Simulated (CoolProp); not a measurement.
The fluid at 506.6 K and 23 MPa flows at 0.07 m/s in a round tube of 4.6 mm bore and 0.25 µm roughness, fully developed (64/Re and Nu = 3.66 if laminar; Colebrook and Gnielinski if turbulent). The same conditions are run with several fluids, on thermodynamics alone (safety and materials aside).

Model: reference Helmholtz-energy equation of state of each fluid (ethanol: Schroeder 2014; n-dodecane: Lemmon 2004; ethylbenzene: Zhou 2012; n-heptane: Span 2003; n-octane: Beckmüller 2019), in CoolProp.

| fluid | Reynolds number | Darcy friction factor | pressure drop (Pa/m) | heat-transfer coefficient (W/(m² K)) | mass flow (kg/h) |
|---|---|---|---|---|---|
| ethanol | 1850 | 0.0346 | 10.7 | [?] | 2.43 |
| n-dodecane | 783 | 0.0818 | 27.4 | [?] | 2.63 |
| ethylbenzene | 1390 | [?] | 17.4 | 77.6 | 2.98 |
| n-heptane | [?] | 0.0444 | 12.9 | [?] | 2.28 |
| n-octane | 1320 | [?] | [?] | [?] | 2.38 |

Task: Some entries are withheld; supply them.

Result: 
- ethanol, heat-transfer coefficient (W/(m² K)): 115
- n-dodecane, heat-transfer coefficient (W/(m² K)): 85.9
- ethylbenzene, Darcy friction factor: 0.0460
- n-heptane, Reynolds number: 1440
- n-heptane, heat-transfer coefficient (W/(m² K)): 75.3
- n-octane, Darcy friction factor: 0.0487
- n-octane, pressure drop (Pa/m): 14.7
- n-octane, heat-transfer coefficient (W/(m² K)): 74.5

Transport values come from each fluid's own correlations; those of ethylbenzene are estimates that may be off by 10 % or more.
